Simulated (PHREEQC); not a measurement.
Part of a PHREEQC output (ion-association model, wateq4f.dat) (species under 1e-09 mol/kgw left out):

```
Initial solution 1.

-----------------------------Solution composition------------------------------

	Elements           Molality       Moles

	C(4)              2.400e-02   2.400e-02
	K                 4.800e-02   4.800e-02
	Tma               2.500e-03   2.500e-03

----------------------------Description of solution----------------------------

                                       pH  =  10.950      Charge balance
                                       pe  =   4.000
                        Activity of water  =   0.999
                 Ionic strength (mol/kgw)  =   7.251e-02
                       Mass of water (kg)  =   1.000e+00
                 Total alkalinity (eq/kg)  =   5.050e-02
                       Total CO2 (mol/kg)  =   2.400e-02
                       Temperature (°C)  =  45.00
                  Electrical balance (eq)  =  -1.778e-17
 Percent error, 100*(Cat-|An|)/(Cat+|An|)  =  -0.00
                               Iterations  =   9
                                  Total H  = 1.110189e+02
                                  Total O  = 5.558271e+01

----------------------------Distribution of species----------------------------

                                               Log       Log       Log    mole V
   Species          Molality    Activity  Molality  Activity     Gamma  cm³/mol

   OH-             4.494e-03   3.500e-03    -2.347    -2.456    -0.109     (0)
   H2O             5.551e+01   9.987e-01     1.744    -0.001     0.000     18.19
C(4)          2.400e-02
   CO3-2           2.201e-02   9.079e-03    -1.657    -2.042    -0.385     (0)
   HCO3-           1.994e-03   1.598e-03    -2.700    -2.797    -0.096     (0)
   CO2             3.435e-08   3.492e-08    -7.464    -7.457     0.007     (0)
K             4.800e-02
   K+              4.800e-02   3.748e-02    -1.319    -1.426    -0.107     (0)
Tma           2.500e-03
   Tma+            2.500e-03   1.963e-03    -2.602    -2.707    -0.105     (0)

------------------------------Saturation indices-------------------------------

  Phase               SI** log IAP   log K(318 K,   1 atm)

  CO2(g)           -5.79     -7.46   -1.67  CO2
  H2(g)           -29.90    -33.13   -3.23  H2
  H2O(g)           -1.03     -0.00    1.03  H2O
  O2(g)           -17.06    -20.07   -3.01  O2

**For a gas, SI = log10(fugacity). Fugacity = pressure * phi / 1 atm.
  For ideal gases, phi = 1.
```

Question: What share of the C does its main species hold, and what mean charge does dissolved C carry?

Answer: CO3-2 holds 92 % of the C; over all its species the charge per C is -1.92.

No solid was allowed to form. (CH3)4N+ isn't in the database: it is added as a free cation with an ion size of 4 Å. Away from 25 °C the constants follow the database's enthalpies or fits; those with neither stay at their 25 °C values. Rows of some solids may be left out of the saturation table. The pe isn't typed and stays at its default of 4, so the indices of metals, sulfur and redox gases mean little. Solids whose constants lack an enthalpy keep their 25 °C log K in the table.
